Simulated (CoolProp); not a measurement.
R1234yf at 235.86 K and 0.0511 MPa flows at 0.16 m/s in a round tube of 2 mm bore and 0.25 µm roughness, fully developed (64/Re and Nu = 3.66 if laminar; Colebrook and Gnielinski if turbulent). Each further row changes one setting.

Computed with CoolProp (reference Helmholtz-energy equation of state, Lemmon 2022).

```tsv
case	Reynolds number	Darcy friction factor	pressure drop (Pa/m)	heat-transfer coefficient (W/(m² K))	mass flow (kg/h)
as stated	100	0.639	12.5	15.9	0.00552
velocity 0.32 m/s	200	0.319	24.9	15.9	0.0110
diameter 4 mm	200	0.319	3.12	7.93	0.0221
```

Viscosity comes from a separate model (Bell 2016), an estimate that may be off by 10 % or more. Thermal conductivity comes from a separate model (Perkins 2011).
